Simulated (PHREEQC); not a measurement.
0.05 mol of Celestite (SrSO4) is brought to equilibrium with 1 kg of water holding 0.1 mol/kgw NaCl, at 20 °C, the pH being set by adding NaOH or HCl. O2 is buffered at 0.21 atm. The system is closed to CO2. Only these solids could form: Celestite, Mirabilite.

Model: ion-association model, wateq4f.dat, run in PHREEQC.

Q: Predict dissolved Sr (mol/kgw), dissolved S (mol/kgw) at pH = 5, 13.

A: 
```csv
pH,dissolved Sr (mol/kgw),dissolved S (mol/kgw)
5,0.00144,0.00144
13,0.00202,0.00202
```
